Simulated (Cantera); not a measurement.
A closed system holds: 1 mol acetone, 0.4 mol NH3, 16 mol H2, at 725 °C and 1000 Pa.

These are equilibrium values from Cantera (NASA tables, ideal gas, pure condensed phases), not measurements of a reactor. Candidate condensed phases: C, C6H6, C7H8, C8H18, H2O; 136 gas species. The feed counts by its element totals alone. The numbers say what is thermodynamically allowed, not how fast it happens.

Base state: H2 0.941, CO 0.0479, N2 0.00963, CH4 0.000863, H2O 0.000184, CO2 1.35e-5 (mole fractions); condensed: C(graphite).

Question: What changes in the equilibrium state with this change: NH3 from 0.4 to 1.3 mol?

Answer: 
| species | before | after |
|---|---|---|
| H2 | 0.941 | 0.926 |
| CO | 0.0479 | 0.0441 |
| N2 | 0.00963 | 0.0288 |
| CO2 | 1.35e-5 | 1.15e-5 |
| H2O | 0.000184 | 0.000166 |
| CH4 | 0.000863 | 0.000835 |
| C(graphite), mol | 1.99 | 1.99 |
